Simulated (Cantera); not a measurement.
A perfectly stirred reactor is fed with 4.44 % C₂H₄, 15.1 % O₂, 80.3 % N₂, 0.120 % H₂, equivalence ratio 0.88, at 4650 Torr; it is adiabatic with a 350 K inlet, and is followed from long to short residence time, starting on the burning branch (τ in s: 0.24, 0.11, 0.046, 0.02, 0.0087, 0.0038, 0.0017, 0.00072, 0.00031, 0.00014, 6e-05).

Cantera simulation using GRI-Mech 3.0 (53 species, 325 reactions); the numbers are that mechanism's predictions, not measurements. GRI-Mech 3.0 was tuned for natural gas; its chemistry of ethylene as a main component is partial and can be far from experiment.

x: mole fraction; the columns are a selection and need not sum to one.

```
τ (s)    T (K)    x C₂H₄    x O₂   x CH₂O   x H₂O    x C₂H₆    x NO₂   x C₂H₂
-------  -----  --------  ------  -------  ------  --------  -------  -------
0.24      1986   7.73e-7  0.0176  5.18e-8  0.0895    <1e-12  3.42e-7  1.50e-6
0.11      1985   1.52e-6  0.0177  1.04e-7  0.0894    <1e-12  2.60e-7  2.70e-6
0.046     1982   3.06e-6  0.0178  2.15e-7  0.0893  3.04e-12  2.17e-7  4.69e-6
0.020     1977   5.63e-6  0.0180  4.14e-7  0.0891  9.85e-12  1.99e-7  7.21e-6
0.0087    1969   9.97e-6  0.0184  7.83e-7  0.0887  3.08e-11  1.85e-7  1.04e-5
0.0038    1956   1.72e-5  0.0191  1.46e-6  0.0882  9.48e-11  1.65e-7  1.44e-5
0.0017    1938   2.87e-5  0.0200  2.67e-6  0.0875  2.85e-10  1.41e-7  1.95e-5
0.00072   1909   5.00e-5  0.0215  5.04e-6  0.0865  9.64e-10  1.15e-7  2.70e-5
0.00031   1869       [?]     [?]      [?]  0.0852       [?]      [?]      [?]
0.00014   1815       [?]     [?]      [?]  0.0836       [?]      [?]      [?]
6.0e-5    1726  0.000377  0.0328  4.13e-5  0.0815   8.98e-8  4.43e-8  9.53e-5
```

Q: Complete the blanks.

A: 
- 0.00031, x C₂H₄: 8.86e-5
- 0.00031, x O₂: 0.0237
- 0.00031, x CH₂O: 9.46e-6
- 0.00031, x C₂H₆: 3.47e-9
- 0.00031, x NO₂: 9.29e-8
- 0.00031, x C₂H₂: 3.80e-5
- 0.00014, x C₂H₄: 0.000162
- 0.00014, x O₂: 0.0268
- 0.00014, x CH₂O: 1.78e-5
- 0.00014, x C₂H₆: 1.35e-8
- 0.00014, x NO₂: 7.16e-8
- 0.00014, x C₂H₂: 5.52e-5
